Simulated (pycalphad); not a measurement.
Solubility of C in diamond (Si) Si

Source of the numbers: pycalphad with the COST 507 light-alloy database (1999); pressure 1 atm. These are 1990s assessments: newer ones move some temperatures and phases. Kinetics are ignored, which matters at the lower temperatures.

Each column gives the C content (at.%) of the matrix in two-phase equilibrium with that one phase alone, all others suspended, so the columns of phases that are not stable there are metastable solubilities; "dissolved" means that the alloy named is a single phase.

```json
[
 {"T (K)": "500", "against graphite": "2.3e-9", "stable phases of Si-15C (at.%)": "CSI + diamond (Si)"},
 {"T (K)": "640", "against graphite": "1.1e-6", "stable phases of Si-15C (at.%)": "CSI + diamond (Si)"},
 {"T (K)": "780", "against graphite": "2.6e-5", "stable phases of Si-15C (at.%)": "CSI + diamond (Si)"},
 {"T (K)": "920", "against graphite": "0.00024", "stable phases of Si-15C (at.%)": "CSI + diamond (Si)"},
 {"T (K)": "1060", "against graphite": "0.0012", "stable phases of Si-15C (at.%)": "CSI + diamond (Si)"},
 {"T (K)": "1200", "against graphite": "0.0043", "stable phases of Si-15C (at.%)": "CSI + diamond (Si)"},
 {"T (K)": "1340", "against graphite": "0.012", "stable phases of Si-15C (at.%)": "CSI + diamond (Si)"},
 {"T (K)": "1480", "against graphite": "0.026", "stable phases of Si-15C (at.%)": "CSI + diamond (Si)"},
 {"T (K)": "1620", "against graphite": "0.051", "stable phases of Si-15C (at.%)": "CSI + diamond (Si)"}
]
```

Question: Fit ln x(C) against 1/T for the solubility against graphite (mole fractions, points under 5 at.%).

Answer: The slope gives Q ≈ 95 kJ per mole of dissolved C, with a prefactor of about 0.57; the line misses the points by up to 0.18 %.

Database names, with the compositions (at.%) that they take in these runs: CSI: Si 50 C 50.
